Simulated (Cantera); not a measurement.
Predominance diagram of Fe at 925 K against the partial pressures of O₂ and H₂O (log10, bar). Cantera with NASA thermochemical tables; ideal gases at 1 bar, condensed phases pure. Candidates: Fe(α), FeO(s), Fe(OH)₂(s), Fe(OH)₃(s), Fe₂O₃(s), Fe₃O₄(s). Only these pure phases compete in this equilibrium. FeO: taken at fixed stoichiometry.

```
log p(H₂O) \ log p(O₂)
        columns: -42, -40, -38, -36, -34, -32, -30, -28, -26, -24, -22, -20, -18, -16, -14, -12, -10, -8, -6, -4, -2, 0
      0  A A A A A A A A A B C D D D D E E E E E E E
     -2  A A A A A A A B B B C D D D D E E E E E E E
     -4  A A A A A B B B B B C D D D D E E E E E E E
     -6  A A A B B B B B B B C D D D D E E E E E E E
     -8  A B B B B B B B B B C D D D D E E E E E E E
    -10  B B B B B B B B B B C D D D D E E E E E E E
    -12  B B B B B B B B B B C D D D D E E E E E E E
    -14  B B B B B B B B B B C D D D D E E E E E E E
    -16  B B B B B B B B B B C D D D D E E E E E E E
    -18  B B B B B B B B B B C D D D D E E E E E E E
    -20  B B B B B B B B B B C D D D D E E E E E E E
    -22  B B B B B B B B B B C D D D D E E E E E E E
```

A: out of reach (another gas would pass 10 bar, or a non-metal would condense); B: Fe(α); C: FeO(s); D: Fe₃O₄(s); E: Fe₂O₃(s).
